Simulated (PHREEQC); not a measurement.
3.7 g of hydrous ferric oxide (600 m²/g; 0.2 weak and 0.005 strong sites per Fe, Dzombak-Morel constants, diffuse double layer) in 1 kg of water with 0.05 mol/kgw of an inert sodium salt and 0.011 mol NaAsO2, at 25 °C; the pH is set by adding NaOH or the inert anion's acid. No oxygen is let in. The system is closed to CO2. Precipitation was switched off in this run.

Equilibrium calculation in PHREEQC: ion-association model, wateq4f.dat.

### Question
Predict surface charge σ (C/m²), surface potential ψ (mV) at pH = 7.5, 8.5, 12.

### Answer
```csv
pH,surface charge σ (C/m²),surface potential ψ (mV)
7.5,0.003,5
8.5,-0.002,-3
12,-0.230,-137
```

Complexes and solids missing from the database can't appear.
